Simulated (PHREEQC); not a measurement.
Solution (20 °C): 0.0013 mol/kgw HF and 0.018 mol/kgw K2HPO4. Closed to the air; pH follows from the charge balance.

All values are PHREEQC results (ion-association model, phreeqc.dat), not measurements.

Each row changes one thing in this solution. Precipitation was switched off in this run.

```json
[
 {"case": "as made", "pH": "8.06", "ionic strength (mol/kgw)": "0.0517", "HPO4-2 (mol/kgw)": "0.0162", "H2PO4- (mol/kgw)": "0.00130", "KHPO4- (mol/kgw)": "0.000508", "PO4-3 (mol/kgw)": "2.20e-6"},
 {"case": "diluted 2-fold with water", "pH": "8.12", "ionic strength (mol/kgw)": "?", "HPO4-2 (mol/kgw)": "0.00819", "H2PO4- (mol/kgw)": "0.000652", "KHPO4- (mol/kgw)": "0.000156", "PO4-3 (mol/kgw)": "9.89e-7"},
 {"case": "HF left out", "pH": "9.37", "ionic strength (mol/kgw)": "0.0529", "HPO4-2 (mol/kgw)": "0.0173", "H2PO4- (mol/kgw)": "6.82e-5", "KHPO4- (mol/kgw)": "?", "PO4-3 (mol/kgw)": "4.84e-5"},
 {"case": "temperature from 20 to 70 °C", "pH": "7.92", "ionic strength (mol/kgw)": "0.0517", "HPO4-2 (mol/kgw)": "0.0162", "H2PO4- (mol/kgw)": "0.00132", "KHPO4- (mol/kgw)": "0.000471", "PO4-3 (mol/kgw)": "4.30e-6"},
 {"case": "0.00035 mol/kgw NH4HCO3 added", "pH": "8.06", "ionic strength (mol/kgw)": "0.0520", "HPO4-2 (mol/kgw)": "0.0162", "H2PO4- (mol/kgw)": "0.00131", "KHPO4- (mol/kgw)": "0.000507", "PO4-3 (mol/kgw)": "2.18e-6"},
 {"case": "diluted 10-fold with water", "pH": "8.22", "ionic strength (mol/kgw)": "0.00525", "HPO4-2 (mol/kgw)": "0.00166", "H2PO4- (mol/kgw)": "0.000131", "KHPO4- (mol/kgw)": "8.57e-6", "PO4-3 (mol/kgw)": "1.67e-7"}
]
```

Problem. What belongs in the gaps?

Solution. 
- diluted 2-fold with water, ionic strength (mol/kgw): 0.0260
- HF left out, KHPO4- (mol/kgw): 0.000540

At this temperature some constants are extrapolated from 25 °C, and those without enthalpy data are left unchanged.
